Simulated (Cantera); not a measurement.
Cantera run:

```python
import numpy as np
import cantera as ct

gas_names = """
    C CF CF2 CF3 CF4 CH CHF3 CH2 CH2F2 CH3 CH3F CH4 C2 C2F2 C2F4 C2H C2HF C2H2,acetylene C2H2,vinylidene
    C2H3,vinyl C2H4 C2H5 C2H6 C3 C3H3,propargyl C3H4,allene C3H4,propyne C3H4,cyclo- C3H5,allyl
    C3H6,propylene C3H6,cyclo- C3H7,n-propyl C3H7,i-propyl C3H8 C4 C4H2 C4H4,1,3-cyclo- C4H6,butadiene
    C4H6,2-butyne C4H6,cyclo- C4H8,1-butene C4H8,cis2-buten C4H8,tr2-butene C4H8,isobutene C4H8,cyclo-
    C4H9,n-butyl C4H9,i-butyl C4H9,s-butyl C4H9,t-butyl C4H10,isobutane C4H10,n-butane C5 C5H6,1,3cyclo-
    C5H8,cyclo- C5H10,1-pentene C5H10,cyclo- C5H11,pentyl C5H11,t-pentyl C5H12,n-pentane C5H12,i-pentane
    CH3C(CH3)2CH3 C6H2 C6H5,phenyl C6H6 C6H10,cyclo- C6H12,1-hexene C6H12,cyclo- C6H13,n-hexyl
    C7H7,benzyl C7H8 C7H14,1-heptene C7H15,n-heptyl C7H16,n-heptane C8H8,styrene C8H10,ethylbenz
    C8H16,1-octene C8H17,n-octyl C8H18,isooctane C8H18,n-octane C9H19,n-nonyl C10H8,naphthale
    C10H21,n-decyl C12H9,o-bipheny C12H10,bipheny F F2 H HF H2 H2F2 H3F3 H4F4 H5F5 H6F6 H7F7
""".split()
cond_names = """
    C(gr) C6H6(L) C7H8(L) C8H18(L),n-octa
""".split()


def load(file, names, dense=False):
    # The tables refer to 1 bar. Condensed volumes are neglected.
    table = {s.name: s for s in ct.Species.list_from_file(file)}
    out = []
    for n in names:
        d = dict(table[n].input_data)
        d["thermo"] = dict(d["thermo"], **{"reference-pressure": 1e5})
        if dense:
            d["equation-of-state"] = {"model": "constant-volume", "density": "1e6 g/cm^3"}
        out.append(ct.Species.from_dict(d))
    return out


gas = ct.Solution(thermo="ideal-gas", species=load("nasa_gas.yaml", gas_names))
cond = {s.name: ct.Solution(thermo="fixed-stoichiometry", species=[s], name=s.name)
        for s in load("nasa_condensed.yaml", cond_names, dense=True)}
atoms = {
    'CHF3': {'C': 1, 'H': 1, 'F': 3},
    'F2': {'F': 2},
    'H2': {'H': 2},
}
top_T = {'C(gr)': 4500}  # K; cautious upper limits of use, not melting points


def equilibrate(T, P, feed):
    n = {}
    for name, mol in feed.items():
        for a, k in atoms[name].items():
            n[a] = n.get(a, 0.0) + k * mol
    gas.TPX = T, P, n
    mass = sum(n.values()) * gas.mean_molecular_weight
    gas.equilibrate("TP")
    valid = [c for c in cond.values() if c.min_temp <= T <= top_T.get(c.name, c.max_temp)]
    mix = ct.Mixture([(gas, mass / gas.mean_molecular_weight)] + [(c, 0.0) for c in valid])
    mix.T, mix.P = T, P
    mix.equilibrate("TP", solver="vcs", rtol=1e-11, max_steps=5000)
    return mix


results = []
T = 1973.15  # K
P = 9600  # Pa
for m in [0.76, 1, 1.4, 1.9, 2.6, 3.5, 4.7]:
    feed = {'CHF3': 1, 'F2': 1.5, 'H2': m}  # mol
    mix = equilibrate(T, P, feed)
    results.append((T, P, feed, dict(zip(mix.species_names, mix.species_moles))))

top = {s: max(r[3][s] / sum(r[3][g] for g in gas_names) for r in results) for s in gas_names}
cols = sorted((s for s in top if top[s] > 0.001), key=lambda s: -top[s])[:6]
seen = [c for c in cond_names if any(r[3].get(c, 0) > 1e-12 for r in results)]
print("log10 of partial pressures in bar; condensed amounts in mol")
print(f"{'n(H2)':>10s}" + "".join(f"{s[:9]:>10s}" for s in cols + seen))
for T, P, feed, n in results:
    ng = sum(n[g] for g in gas_names)
    print(f"{feed['H2']:10.4g}" + "".join(f"{np.log10(max(n[s] / ng * P / 1e5, 1e-99)):10.3f}" for s in cols)
          + "".join(f"{n.get(c, 0):10.4g}" for c in seen))
```

Result:

```
log10 of partial pressures in bar; condensed amounts in mol
     n(H2)        HF        H2       CF4       CF2         F         H     C(gr)
      0.76    -1.151    -7.975    -1.629    -2.865    -3.467    -6.857    0.1074
         1    -1.119    -7.855    -1.739    -2.920    -3.494    -6.797    0.2282
       1.4    -1.080    -7.676    -1.942    -3.022    -3.545    -6.707    0.4305
       1.9    -1.046    -7.438    -2.284    -3.193    -3.631    -6.589    0.6853
       2.6    -1.025    -2.811   -11.454    -7.778    -5.923    -4.275    0.9999
       3.5    -1.085    -1.866   -13.583    -8.842    -6.455    -3.802    0.9987
       4.7    -1.154    -1.592   -14.407    -9.254    -6.661    -3.665    0.9972
```

Equilibrium computed with Cantera from the NASA thermochemical tables; the gas is ideal and each condensed phase is pure. Gases not in the tables: C2F6 and larger saturated fluorocarbons.
